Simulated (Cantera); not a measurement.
Charge: 1 mol acetone, 0.2 mol NH3, 9.1 mol H2, held at 2573.15 K and 5.70 mbar.

Cantera equilibrium calculation (NASA polynomials, part measured and part estimated; ideal gas, pure solids and liquids). Candidate condensed phases: C, C6H6, C7H8, C8H18, H2O; 136 gas species. The feed counts by its element totals alone. Kinetics and transport are ignored.

Base state: H2 0.576, H 0.345, CO 0.0612, C2H2 (acetylene) 0.00840, HCN 0.00396, N2 0.00381, HNC 0.000504, C2H 0.000421 (mole fractions); condensed: C(graphite).

Question: What changes in the equilibrium state with this change: pressure from 5.70 mbar to 1.33 mbar?

Answer: 
```json
[
 {"species": "H", "before": "0.345", "after": "0.568"},
 {"species": "H2", "before": "0.576", "after": "0.364"},
 {"species": "CO", "before": "0.0612", "after": "0.0529"},
 {"species": "C2", "before": "2.46e-5", "after": "0.000105"},
 {"species": "C3", "before": "0.000263", "after": "0.00113"},
 {"species": "C", "before": "7.75e-5", "after": "0.000332"},
 {"species": "CN", "before": "0.000152", "after": "0.000299"},
 {"species": "C2H", "before": "0.000421", "after": "0.000692"},
 {"species": "C(graphite), mol", "before": "1.62", "after": "1.63"}
]
```
